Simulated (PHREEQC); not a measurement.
Part of a PHREEQC output (ion-association model, phreeqc.dat) (species under 1e-09 mol/kgw left out):

```
Initial solution 1.

-----------------------------Solution composition------------------------------

	Elements           Molality       Moles

	F                 2.100e-01   2.100e-01
	Na                5.500e-02   5.500e-02
	P                 5.500e-02   5.500e-02
	Si                4.000e-06   4.000e-06

----------------------------Description of solution----------------------------

                                       pH  =   2.132      Charge balance
                                       pe  =   4.000
    Specific Conductance (µS/cm,  20°C)  = 6010
                        Density (g/cm³)  =   1.00461
                               Volume (L)  =   1.00617
                        Activity of water  =   0.995
                 Ionic strength (mol/kgw)  =   6.331e-02
                       Mass of water (kg)  =   1.000e+00
                 Total alkalinity (eq/kg)  =  -2.100e-01
                       Temperature (°C)  =  20.00
                  Electrical balance (eq)  =   6.260e-17
 Percent error, 100*(Cat-|An|)/(Cat+|An|)  =   0.00
                               Iterations  =  21
                                  Total H  = 1.113324e+02
                                  Total O  = 5.572622e+01

----------------------------Distribution of species----------------------------

                                               Log       Log       Log    mole V
   Species          Molality    Activity  Molality  Activity     Gamma  cm³/mol

   H+              8.721e-03   7.371e-03    -2.059    -2.132    -0.073      0.00
   H2O             5.551e+01   9.946e-01     1.744    -0.002     0.000     18.05
F             2.100e-01
   HF              1.640e-01   1.664e-01    -0.785    -0.779     0.006     12.26
   F-              2.066e-02   1.645e-02    -1.685    -1.784    -0.099     -1.19
   HF2-            1.245e-02   1.008e-02    -1.905    -1.997    -0.092     22.01
   NaF             4.140e-04   4.201e-04    -3.383    -3.377     0.006      7.06
   SiF6-2          4.000e-06   1.744e-06    -5.398    -5.758    -0.360     43.02
Na            5.500e-02
   Na+             5.459e-02   4.437e-02    -1.263    -1.353    -0.090     -1.45
   NaF             4.140e-04   4.201e-04    -3.383    -3.377     0.006      7.06
   NaHPO4-         2.138e-08   1.745e-08    -7.670    -7.758    -0.088     37.88
P             5.500e-02
   H2PO4-          3.019e-02   2.465e-02    -1.520    -1.608    -0.088     33.58
   H3PO4           2.481e-02   2.518e-02    -1.605    -1.599     0.006     47.12
   HPO4-2          4.627e-07   2.018e-07    -6.335    -6.695    -0.360      7.65
   NaHPO4-         2.138e-08   1.745e-08    -7.670    -7.758    -0.088     37.88
Si            4.000e-06
   SiF6-2          4.000e-06   1.744e-06    -5.398    -5.758    -0.360     43.02

------------------------------Saturation indices-------------------------------

  Phase               SI** log IAP   log K(293 K,   1 atm)

  Chalcedony      -13.30    -16.91   -3.61  SiO2
  H2(g)           -12.30    -15.39   -3.09  H2
  H2O(g)           -1.64     -0.00    1.63  H2O
  O2(g)           -60.39    -63.24   -2.85  O2
  Quartz          -12.86    -16.91   -4.06  SiO2
  SiO2(a)         -14.16    -16.91   -2.75  SiO2

**For a gas, SI = log10(fugacity). Fugacity = pressure * phi / 1 atm.
  For ideal gases, phi = 1.
```

Problem. What share of the F does its main species hold, and what mean charge does dissolved F carry?

Solution. HF holds 78 % of the F; over all its species the charge per F is -0.16.

Precipitation was switched off in this run. Complexes and solids missing from the database can't appear. SiF6-2 is the database's only silicon fluoride. Rows of some solids may be left out of the saturation table. The pe isn't typed and stays at its default of 4, so the indices of metals, sulfur and redox gases mean little. The printed conductance leaves out ions that have no diffusion coefficient in the database.
